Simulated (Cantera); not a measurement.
Predominance diagram of Ti at 625 K against the partial pressures of N2 and Cl2 (log10, bar). Source: NASA polynomial tables (part measured, part estimated), evaluated in Cantera. Candidates: Ti(α), TiCl2(s), TiCl3(s), TiCl4(l), TiN(s). Only these pure phases compete in this equilibrium. The tables' values for TiCl2 are old estimates. TiN: taken at fixed stoichiometry. Not in the tables: Ti2N.

```
log p(Cl2) \ log p(N2)
        columns: -39, -36.3, -33.7, -31, -28.3, -25.7, -23, -20.3, -17.7, -15, -12.3, -9.7, -7, -4.3, -1.7, 1
      0  A A A A A A A A A A A A A A A A
   -6.2  A A A A A A A A A A A A A A A A
  -12.4  A A A A A A A A A A A A A A A A
  -18.5  B B B B B B B B B B B B B C C C
  -24.7  B B B B B B B C C C C C C C C C
  -30.9  C C C C C C C C C C C C C C C C
  -37.1  C C C C C C C C C C C C C C C C
  -43.3  C C C C C C C C C C C C C C C C
  -49.5  C C C C C C C C C C C C C C C C
  -55.6  C C C C C C C C C C C C C C C C
  -61.8  C C C C C C C C C C C C C C C C
    -68  C C C C C C C C C C C C C C C C
```

A: out of reach (another gas would pass 10 bar, or a non-metal would condense); B: TiCl3(s); C: TiN(s).
